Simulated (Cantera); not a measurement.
A perfectly stirred reactor is fed with 4.68 % C₂H₄, 20.1 % O₂, 75.3 % N₂, at 7.30 bar; it is adiabatic with a 525 K inlet, and is followed from long to short residence time, starting on the burning branch (τ in s: 0.18, 0.084, 0.039, 0.018, 0.0085, 0.004, 0.0018, 0.00086, 0.0004, 0.00019, 8.7e-05, 4e-05).

Model: GRI-Mech 3.0 (53 species, 325 reactions), integrated in Cantera. GRI-Mech 3.0 was tuned for natural gas; its chemistry of ethylene as a main component is partial and can be far from experiment.

### Question
Predict: blow-out, bracketed by the residence times tried; x(C₂H₄) at τ = 0.180 s; x(O₂) at τ = 0.180 s; x(NO₂) at τ = 0.180 s; x(CH₃) at τ = 0.180 s; x(C₂H₄) at τ = 1.80 ms; x(O₂) at τ = 1.80 ms; x(NO₂) at τ = 1.80 ms; x(CH₃) at τ = 1.80 ms; x(C₂H) at τ = 1.80 ms.

### Answer
| Property | Result |
|---|---|
| blow-out, bracketed by the residence times tried | burning at 40.0 µs, the shortest tried |
| x(C₂H₄) at τ = 0.180 s | 2.62e-7 |
| x(O₂) at τ = 0.180 s | 0.0586 |
| x(NO₂) at τ = 0.180 s | 5.66e-6 |
| x(CH₃) at τ = 0.180 s | 1.90e-8 |
| x(C₂H₄) at τ = 1.80 ms | 1.53e-5 |
| x(O₂) at τ = 1.80 ms | 0.0607 |
| x(NO₂) at τ = 1.80 ms | 5.38e-7 |
| x(CH₃) at τ = 1.80 ms | 1.37e-6 |
| x(C₂H) at τ = 1.80 ms | 5.05e-8 |
